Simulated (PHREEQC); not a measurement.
Solution (20 °C and 10 atm): 0.6 mol KCl, 0.28 mol K2SO4 and 2.5 mol KBr per kg of water. Closed to the air; pH follows from the charge balance.

All values are PHREEQC results (Pitzer model, pitzer.dat), not measurements.

Question: Give the saturation index SI = log(IAP/K) of Sylvite (KCl), Arcanite (K2SO4), before anything precipitates. Which could form?

Answer: Sylvite -1.02; Arcanite +0.33. Supersaturated: Arcanite.

A positive SI says that a solid can form, not how fast.
